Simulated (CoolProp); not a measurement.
CHF3 (R23) at 316.24 K and 1.88 MPa is throttled through a valve to 0.0834 MPa with no heat exchange. Each further row changes one setting.

The numbers come from the reference Helmholtz-energy equation of state, Penoncello 2003 in CoolProp.

```tsv
case	temperature change (K)	final density (kg/m³)
as stated	?	?
outlet pressure 0.025 MPa	?	?
outlet pressure 0.108 MPa	?	?
```

**Question.** What belongs in the gaps?

**Answer.** 
- as stated, temperature change (K): -21.6
- as stated, final density (kg/m³): 2.40
- outlet pressure 0.025 MPa, temperature change (K): -22.3
- outlet pressure 0.025 MPa, final density (kg/m³): 0.718
- outlet pressure 0.108 MPa, temperature change (K): -21.3
- outlet pressure 0.108 MPa, final density (kg/m³): 3.11
